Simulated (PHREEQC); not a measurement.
Part of a PHREEQC output (ion-association model, wateq4f.dat) (species under 1e-09 mol/kgw left out):

```
Initial solution 1.

-----------------------------Solution composition------------------------------

	Elements           Molality       Moles

	Cl                5.600e-03   5.600e-03
	Fe(2)             2.800e-03   2.800e-03
	Na                6.400e-03   6.400e-03
	S(6)              3.200e-03   3.200e-03
	Si                1.900e-05   1.900e-05

----------------------------Description of solution----------------------------

                                       pH  =   6.192      Charge balance
                                       pe  =   4.000
                        Activity of water  =   1.000
                 Ionic strength (mol/kgw)  =   1.615e-02
                       Mass of water (kg)  =   1.000e+00
                 Total alkalinity (eq/kg)  =   3.721e-15
                       Temperature (°C)  =  25.00
                  Electrical balance (eq)  =   2.882e-13
 Percent error, 100*(Cat-|An|)/(Cat+|An|)  =   0.00
                               Iterations  =   4
                                  Total H  = 1.110125e+02
                                  Total O  = 5.551909e+01

----------------------------Distribution of species----------------------------

                                               Log       Log       Log    mole V
   Species          Molality    Activity  Molality  Activity     Gamma  cm³/mol

   H+              7.169e-07   6.432e-07    -6.145    -6.192    -0.047      0.00
   OH-             1.772e-08   1.556e-08    -7.751    -7.808    -0.057     (0)
   H2O             5.551e+01   9.997e-01     1.744    -0.000     0.000     18.07
Cl            5.600e-03
   Cl-             5.589e-03   4.909e-03    -2.253    -2.309    -0.056     (0)
   FeCl+           1.122e-05   9.915e-06    -4.950    -5.004    -0.054     (0)
Fe(2)         2.800e-03
   Fe+2            2.359e-03   1.463e-03    -2.627    -2.835    -0.207     (0)
   FeSO4           4.293e-04   4.309e-04    -3.367    -3.366     0.002     (0)
   FeCl+           1.122e-05   9.915e-06    -4.950    -5.004    -0.054     (0)
   FeOH+           8.137e-07   7.192e-07    -6.090    -6.143    -0.054     (0)
   FeHSO4+         2.068e-09   1.822e-09    -8.684    -8.739    -0.055     (0)
Na            6.400e-03
   Na+             6.347e-03   5.601e-03    -2.197    -2.252    -0.054     (0)
   NaSO4-          5.251e-05   4.649e-05    -4.280    -4.333    -0.053     (0)
S(6)          3.200e-03
   SO4-2           2.718e-03   1.656e-03    -2.566    -2.781    -0.215     (0)
   FeSO4           4.293e-04   4.309e-04    -3.367    -3.366     0.002     (0)
   NaSO4-          5.251e-05   4.649e-05    -4.280    -4.333    -0.053     (0)
   HSO4-           1.174e-07   1.036e-07    -6.930    -6.985    -0.055     (0)
   FeHSO4+         2.068e-09   1.822e-09    -8.684    -8.739    -0.055     (0)
Si            1.900e-05
   H4SiO4          1.900e-05   1.907e-05    -4.721    -4.720     0.002     (0)
   H3SiO4-         4.967e-09   4.371e-09    -8.304    -8.359    -0.056     (0)

------------------------------Saturation indices-------------------------------

  Phase               SI** log IAP   log K(298 K,   1 atm)

  Chalcedony       -1.17     -4.72   -3.55  SiO2
  Cristobalite     -1.13     -4.72   -3.59  SiO2
  Greenalite       -1.60     19.21   20.81  Fe3Si2O5(OH)4
  H2(g)           -20.38    -23.53   -3.15  H2
  H2O(g)           -1.51     -0.00    1.51  H2O
  Halite           -6.14     -4.56    1.58  NaCl
  Melanterite      -3.41     -5.62   -2.21  FeSO4:7H2O
  Mirabilite       -6.17     -7.29   -1.11  Na2SO4:10H2O
  O2(g)           -42.42    -45.31   -2.89  O2
  Quartz           -0.74     -4.72   -3.98  SiO2
  Silicagel        -1.70     -4.72   -3.02  SiO2
  SiO2(a)          -2.01     -4.72   -2.71  SiO2
  Thenardite       -7.11     -7.28   -0.18  Na2SO4

**For a gas, SI = log10(fugacity). Fugacity = pressure * phi / 1 atm.
  For ideal gases, phi = 1.
```

Question: What share of the S does its main species hold, and what mean charge does dissolved S carry?

Answer: SO4-2 holds 85 % of the S; over all its species the charge per S is -1.72.

No solid was allowed to form. Rows of some solids may be left out of the saturation table. The pe isn't typed and stays at its default of 4, so the indices of metals, sulfur and redox gases mean little.
